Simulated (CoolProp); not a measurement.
A single-stage vapour-compression cycle with the fluid: evaporating at 196.15 K (dew point), condensing at 251.15 K (bubble point), superheat 5 K, subcooling 8 K, compressor efficiency 0.75, no pressure losses. The same conditions are run with several fluids, on thermodynamics alone (safety and materials aside).

The numbers come from the reference Helmholtz-energy equation of state of each fluid (R125: Lemmon 2005; R143a: Lemmon and Jacobsen 2000; C2F6 (R116): Lemmon 2006; propylene: Lemmon 2013; carbonyl sulfide: Lemmon 2006; CHF3 (R23): Penoncello 2003) in CoolProp.

| fluid | cooling COP | pressure ratio | discharge temperature (K) | refrigerating effect (kJ/kg) | volumetric capacity (kJ/m³) |
|---|---|---|---|---|---|
| R125 | 2.21 | 16.4 | 289.8 | 130 | ? |
| R143a | ? | 15.2 | 306.2 | 188 | ? |
| C2F6 (R116) | ? | 9.17 | ? | ? | 664 |
| propylene | 2.25 | 13.5 | 322.9 | 373 | ? |
| carbonyl sulfide | 2.16 | 13.2 | 389.1 | 274 | 239 |
| CHF3 (R23) | ? | 9.76 | 333.1 | 177 | 1040 |

What belongs in the gaps?


- R125, volumetric capacity (kJ/m³): 180
- R143a, cooling COP: 2.24
- R143a, volumetric capacity (kJ/m³): 184
- C2F6 (R116), cooling COP: 1.98
- C2F6 (R116), discharge temperature (K): 267.3
- C2F6 (R116), refrigerating effect (kJ/kg): 71.7
- propylene, volumetric capacity (kJ/m³): 201
- CHF3 (R23), cooling COP: 2.08
